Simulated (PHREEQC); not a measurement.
Part of a PHREEQC output (ion-association model, phreeqc.dat) (species under 1e-09 mol/kgw left out):

```
Initial solution 1.

-----------------------------Solution composition------------------------------

	Elements           Molality       Moles

	Mn(2)             2.500e-03   2.500e-03
	S(6)              2.249e-01   2.249e-01
	Zn                2.200e-01   2.200e-01

----------------------------Description of solution----------------------------

                                       pH  =   3.007      Charge balance
                                       pe  =   4.000
    Specific Conductance (µS/cm,  50°C)  = 19663
                        Density (g/cm³)  =   1.02312
                               Volume (L)  =   1.01271
                        Activity of water  =   0.995
                 Ionic strength (mol/kgw)  =   4.204e-01
                       Mass of water (kg)  =   1.000e+00
                 Total alkalinity (eq/kg)  =  -4.800e-03
                       Temperature (°C)  =  50.00
                  Electrical balance (eq)  =   6.326e-15
 Percent error, 100*(Cat-|An|)/(Cat+|An|)  =   0.00
                               Iterations  =  13
                                  Total H  = 1.110172e+02
                                  Total O  = 5.640582e+01

----------------------------Distribution of species----------------------------

                                               Log       Log       Log    mole V
   Species          Molality    Activity  Molality  Activity     Gamma  cm³/mol

   H+              1.291e-03   9.841e-04    -2.889    -3.007    -0.118      0.00
   H2O             5.551e+01   9.949e-01     1.744    -0.002     0.000     18.23
Mn(2)         2.500e-03
   Mn+2            1.311e-03   3.259e-04    -2.883    -3.487    -0.604    -16.77
   MnSO4           1.189e-03   1.310e-03    -2.925    -2.883     0.042     14.41
S(6)          2.249e-01
   ZnSO4           8.264e-02   9.103e-02    -1.083    -1.041     0.042     18.77
   SO4-2           7.031e-02   1.456e-02    -1.153    -1.837    -0.684     19.01
   Zn(SO4)2-2      3.363e-02   9.021e-03    -1.473    -2.045    -0.571      5.95
   HSO4-           3.509e-03   2.526e-03    -2.455    -2.598    -0.143     41.94
   MnSO4           1.189e-03   1.310e-03    -2.925    -2.883     0.042     14.41
Zn            2.200e-01
   Zn+2            1.037e-01   2.233e-02    -0.984    -1.651    -0.667    -25.39
   ZnSO4           8.264e-02   9.103e-02    -1.083    -1.041     0.042     18.77
   Zn(SO4)2-2      3.363e-02   9.021e-03    -1.473    -2.045    -0.571      5.95
   ZnOH+           1.979e-07   1.424e-07    -6.704    -6.846    -0.143     (0)

------------------------------Saturation indices-------------------------------

  Phase               SI** log IAP   log K(323 K,   1 atm)

  H2(g)           -14.13    -17.26   -3.14  H2
  H2O(g)           -0.92     -0.00    0.92  H2O
  Hausmannite     -33.74     21.59   55.32  Mn3O4
  Manganite       -15.81      9.53   25.34  MnOOH
  O2(g)           -47.38    -50.41   -3.03  O2
  Pyrochroite     -12.68      2.52   15.20  Mn(OH)2
  Pyrolusite      -21.15     16.53   37.69  MnO2:H2O
  Zn(OH)2(e)       -7.14      4.36   11.50  Zn(OH)2

**For a gas, SI = log10(fugacity). Fugacity = pressure * phi / 1 atm.
  For ideal gases, phi = 1.
```

**Question.** What share of the Mn does its main species hold, and what mean charge does dissolved Mn carry?

**Answer.** Mn+2 holds 52 % of the Mn; over all its species the charge per Mn is 1.05.

No solid was allowed to form. At this temperature some constants are extrapolated from 25 °C, and those without enthalpy data are left unchanged. Rows of some solids may be left out of the saturation table. The pe isn't typed and stays at its default of 4, so the indices of metals, sulfur and redox gases mean little. The printed conductance leaves out ions that have no diffusion coefficient in the database. Solids whose constants lack an enthalpy keep their 25 °C log K in the table.
